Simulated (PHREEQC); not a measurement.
PHREEQC input (ion-association model, phreeqc.dat):

```
SOLUTION 1
  temp 80
  units mol/kgw
  pH 7 charge
  C(4) 0.0066
  K 0.0066
  Na 0.0051
END
```

Output (species under 1e-10 mol/kgw left out):

```
Initial solution 1.

-----------------------------Solution composition------------------------------

	Elements           Molality       Moles

	C(4)              6.600e-03   6.600e-03
	K                 6.600e-03   6.600e-03
	Na                5.100e-03   5.100e-03

----------------------------Description of solution----------------------------

                                       pH  =   9.791      Charge balance
                                       pe  =   4.000
    Specific Conductance (µS/cm,  80°C)  = 3473
                        Density (g/cm³)  =   0.97245
                               Volume (L)  =   1.02916
                        Activity of water  =   1.000
                 Ionic strength (mol/kgw)  =   1.286e-02
                       Mass of water (kg)  =   1.000e+00
                 Total alkalinity (eq/kg)  =   1.170e-02
                       Total CO2 (mol/kg)  =   6.600e-03
                       Temperature (°C)  =  80.00
                  Electrical balance (eq)  =  -1.218e-10
 Percent error, 100*(Cat-|An|)/(Cat+|An|)  =  -0.00
                               Iterations  =   7
                                  Total H  = 1.110176e+02
                                  Total O  = 5.552783e+01

----------------------------Distribution of species----------------------------

                                               Log       Log       Log    mole V
   Species          Molality    Activity  Molality  Activity     Gamma  cm³/mol

   OH-             1.818e-03   1.594e-03    -2.740    -2.798    -0.057     -4.52
   H+              1.806e-10   1.617e-10    -9.743    -9.791    -0.048      0.00
   H2O             5.551e+01   9.997e-01     1.744    -0.000     0.000     18.54
C(4)          6.600e-03
   HCO3-           3.311e-03   2.926e-03    -2.480    -2.534    -0.054     25.66
   CO3-2           2.222e-03   1.355e-03    -2.653    -2.868    -0.215     -8.69
   NaCO3-          1.062e-03   9.332e-04    -2.974    -3.030    -0.056     -0.82
   NaHCO3          4.484e-06   4.497e-06    -5.348    -5.347     0.001      1.80
   CO2             1.028e-06   1.031e-06    -5.988    -5.987     0.001     37.40
K             6.600e-03
   K+              6.600e-03   5.789e-03    -2.180    -2.237    -0.057     10.04
Na            5.100e-03
   Na+             4.034e-03   3.555e-03    -2.394    -2.449    -0.055      0.20
   NaCO3-          1.062e-03   9.332e-04    -2.974    -3.030    -0.056     -0.82
   NaHCO3          4.484e-06   4.497e-06    -5.348    -5.347     0.001      1.80

------------------------------Saturation indices-------------------------------

  Phase               SI** log IAP   log K(353 K,   1 atm)

  CO2(g)           -4.09     -5.99   -1.90  CO2
  H2(g)           -27.81    -30.93   -3.13  H2
  H2O(g)           -0.33     -0.00    0.33  H2O
  O2(g)           -12.42    -15.53   -3.11  O2

**For a gas, SI = log10(fugacity). Fugacity = pressure * phi / 1 atm.
  For ideal gases, phi = 1.
```

No solid was allowed to form. At this temperature some constants are extrapolated from 25 °C, and those without enthalpy data are left unchanged. Rows of some solids may be left out of the saturation table. The pe isn't typed and stays at its default of 4, so the indices of metals, sulfur and redox gases mean little. Solids whose constants lack an enthalpy keep their 25 °C log K in the table.
